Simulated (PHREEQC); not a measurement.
A made-up water analysis in mg/L, 25 °C, pH 6.78, pe 2.3:

| constituent | mg/L |
|---|---|
| Na | 129 |
| K | 9.02 |
| Ca | 81.8 |
| Mg | 34.1 |
| Cl | 222 |
| S(6) as SO4 | 175 |
| Alkalinity as HCO3 | 175 |
| Ba | 2.75 |

Valence states are taken as typed.

Computed with PHREEQC (ion-association model, wateq4f.dat).

Q: The ionic strength comes out as 0.0165 mol/kgw. What activity coefficients do K+, Mg+2, CaHCO3+, Ca+2, NaSO4- get?

A: K+ 0.88, Mg+2 0.62, CaHCO3+ 0.89, Ca+2 0.61, NaSO4- 0.89.

No solid was allowed to form. Examples of supersaturated solids here: Barite. Others may be too.
